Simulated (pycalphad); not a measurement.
Al-Cu solution, phase BCC_A2, at 777 °C; mixing quantities and activities refer to the pure elements in the same phase at that temperature, stable or not. Over part of the range this solution is metastable.

Computed with pycalphad from the COST 507 light-alloy database (1999), at 1 atm. These are 1990s assessments: newer ones move some temperatures and phases. Al, Cu are not stable in this structure, so the reference rests on SGTE lattice stabilities.

```
x(Cu)  ΔH mix (kJ/mol)  ΔG mix (kJ/mol)  excess S (J/mol/K)     a(Al)     a(Cu)
-----  ---------------  ---------------  ------------------  --------  --------
0.02             -0.47            -1.48                0.14     0.982  0.000507
0.05               ___              ___                0.32       ___       ___
0.1              -2.91            -6.27                0.49     0.934   0.00141
0.2              -6.82           -11.71                0.50     0.863   0.00220
0.3             -11.12           -16.62                0.15     0.707   0.00395
0.4             -15.18           -20.65               -0.39     0.459   0.00871
0.5                ___              ___               -1.00       ___       ___
0.6             -20.12           -24.40               -1.53    0.0602    0.0618
0.7             -19.77           -23.18               -1.83   0.00948     0.166
0.8             -16.71           -19.22               -1.78  0.000699     0.393
0.9             -10.33           -11.89               -1.21   1.82e-5     0.740
0.95             -5.70            -6.70               -0.70   1.52e-6     0.903
0.98             -2.41            -2.95               -0.30   1.86e-7     0.972
```

Complete the blanks.


- 0.05, ΔH mix (kJ/mol): -1.29
- 0.05, ΔG mix (kJ/mol): -3.36
- 0.05, a(Al): 0.961
- 0.05, a(Cu): 0.000974
- 0.5, ΔH mix (kJ/mol): -18.39
- 0.5, ΔG mix (kJ/mol): -23.39
- 0.5, a(Al): 0.210
- 0.5, a(Cu): 0.0224

BCC_A2 is bcc.
